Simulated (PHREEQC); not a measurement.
A made-up water analysis in mg/L, 10 °C, pH 1.93, pe 10.2:

```csv
constituent,mg/L
Na,211
K,399
Ca,168
Mg,145
Cl,310
S(6) as SO4,2660
Cu(2),16.7
Fe(3),18.8
Br,13
B,0.101
```

Valence states are taken as typed.

Model: ion-association model, wateq4f.dat, run in PHREEQC.

Question: Give the saturation index SI = log(IAP/K) of Halite (NaCl), Jarosite-K (KFe3(SO4)2(OH)6), before anything precipitates. Which could form?

Answer: Halite -5.85; Jarosite-K -3.05. All of them are undersaturated. (pH 1.93.)

Constants without temperature data keep their 25 °C values here.

A positive SI says that a solid can form, not how fast.
